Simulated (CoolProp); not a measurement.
The fluid at 362.94 K and 4.45 MPa flows at 0.45 m/s in a round tube of 4.6 mm bore and 15 µm roughness, fully developed (64/Re and Nu = 3.66 if laminar; Colebrook and Gnielinski if turbulent). The same conditions are run with several fluids, on thermodynamics alone (safety and materials aside).

Computed with CoolProp (reference Helmholtz-energy equation of state of each fluid (CHF3 (R23): Penoncello 2003; ethane: Bücker 2006; R410A: Lemmon 2003; R407C: Lemmon 2003)). Blends and air are pseudo-pure fits.

```csv
fluid,Reynolds number,Darcy friction factor,pressure drop (Pa/m),heat-transfer coefficient (W/(m² K)),mass flow (kg/h)
CHF3 (R23),13500,0.0337,93.3,250,3.38
ethane,8830,0.0363,44.0,260,1.48
R410A,17600,0.0324,116,395,4.37
R407C,22700,0.0314,177,778,6.90
```

Transport values come from each fluid's own correlations.
